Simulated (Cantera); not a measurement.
Standard-state values (1 bar) from the NASA 1993 polynomials, evaluated with Cantera. Values are per mole of reaction as written; species without (g) are pure solids or liquids, kept so even where they would boil at 1 bar. VN, VO: taken at fixed stoichiometry.

Task: Between 550 and 1450 K, where is each reaction favourable under standard conditions?
- 2 NO₂(g) + 2 VO ⇌ 2 VN + 3 O₂(g)

Result: 
- 2 NO₂(g) + 2 VO ⇌ 2 VN + 3 O₂(g): ΔG° is 289 kJ at 550 K and 178 kJ at 1450 K; it stays positive (K < 1). ΔH° is 347 kJ and ΔS° 117 J/K at 1450 K.
